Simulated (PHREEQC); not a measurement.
PHREEQC input (ion-association model, phreeqc.dat):

```
SOLUTION 1
  temp 25
  units mmol/kgw
  pH 7 charge
  S(6) 27
  Zn 27
  Cl 0.75
  K 0.28
END
```

Output (species under 1e-10 mol/kgw left out):

```
Initial solution 1.

-----------------------------Solution composition------------------------------

	Elements           Molality       Moles

	Cl                7.500e-04   7.500e-04
	K                 2.800e-04   2.800e-04
	S(6)              2.700e-02   2.700e-02
	Zn                2.700e-02   2.700e-02

----------------------------Description of solution----------------------------

                                       pH  =   3.615      Charge balance
                                       pe  =   4.000
    Specific Conductance (µS/cm,  25°C)  = 3135
                        Density (g/cm³)  =   1.00137
                               Volume (L)  =   1.00302
                        Activity of water  =   0.999
                 Ionic strength (mol/kgw)  =   6.398e-02
                       Mass of water (kg)  =   1.000e+00
                 Total alkalinity (eq/kg)  =  -4.700e-04
                       Temperature (°C)  =  25.00
                  Electrical balance (eq)  =   2.720e-13
 Percent error, 100*(Cat-|An|)/(Cat+|An|)  =   0.00
                               Iterations  =   7
                                  Total H  = 1.110129e+02
                                  Total O  = 5.561422e+01

----------------------------Distribution of species----------------------------

                                               Log       Log       Log    mole V
   Species          Molality    Activity  Molality  Activity     Gamma  cm³/mol

   H+              2.877e-04   2.427e-04    -3.541    -3.615    -0.074      0.00
   H2O             5.551e+01   9.993e-01     1.744    -0.000     0.000     18.07
Cl            7.500e-04
   Cl-             7.364e-04   5.876e-04    -3.133    -3.231    -0.098     18.28
   ZnCl+           1.357e-05   1.086e-05    -4.867    -4.964    -0.097    -13.98
   ZnCl2           6.585e-09   6.683e-09    -8.181    -8.175     0.006    102.03
   ZnOHCl          5.420e-10   5.501e-10    -9.266    -9.260     0.006     (0)
K             2.800e-04
   K+              2.685e-04   2.138e-04    -3.571    -3.670    -0.099      9.19
   KSO4-           1.150e-05   9.364e-06    -4.939    -5.029    -0.089     34.31
S(6)          2.700e-02
   SO4-2           1.452e-02   6.234e-03    -1.838    -2.205    -0.367     15.35
   ZnSO4           9.889e-03   1.004e-02    -2.005    -1.998     0.006     21.71
   Zn(SO4)2-2      1.200e-03   5.085e-04    -2.921    -3.294    -0.373    -11.83
   HSO4-           1.823e-04   1.471e-04    -3.739    -3.832    -0.093     40.48
   KSO4-           1.150e-05   9.364e-06    -4.939    -5.029    -0.089     34.31
Zn            2.700e-02
   Zn+2            1.590e-02   6.867e-03    -1.799    -2.163    -0.365    -24.80
   ZnSO4           9.889e-03   1.004e-02    -2.005    -1.998     0.006     21.71
   Zn(SO4)2-2      1.200e-03   5.085e-04    -2.921    -3.294    -0.373    -11.83
   ZnCl+           1.357e-05   1.086e-05    -4.867    -4.964    -0.097    -13.98
   ZnOH+           3.841e-08   3.100e-08    -7.416    -7.509    -0.093     (0)
   ZnCl2           6.585e-09   6.683e-09    -8.181    -8.175     0.006    102.03
   ZnOHCl          5.420e-10   5.501e-10    -9.266    -9.260     0.006     (0)

------------------------------Saturation indices-------------------------------

  Phase               SI** log IAP   log K(298 K,   1 atm)

  H2(g)           -15.28    -18.38   -3.10  H2
  H2O(g)           -1.50     -0.00    1.50  H2O
  O2(g)           -52.73    -55.62   -2.89  O2
  Sylvite          -7.80     -6.90    0.90  KCl
  Zn(OH)2(e)       -6.43      5.07   11.50  Zn(OH)2

**For a gas, SI = log10(fugacity). Fugacity = pressure * phi / 1 atm.
  For ideal gases, phi = 1.
```

This is a speciation only: nothing precipitates in the calculation. Rows of some solids may be left out of the saturation table. The pe isn't typed and stays at its default of 4, so the indices of metals, sulfur and redox gases mean little. The printed conductance leaves out ions that have no diffusion coefficient in the database.
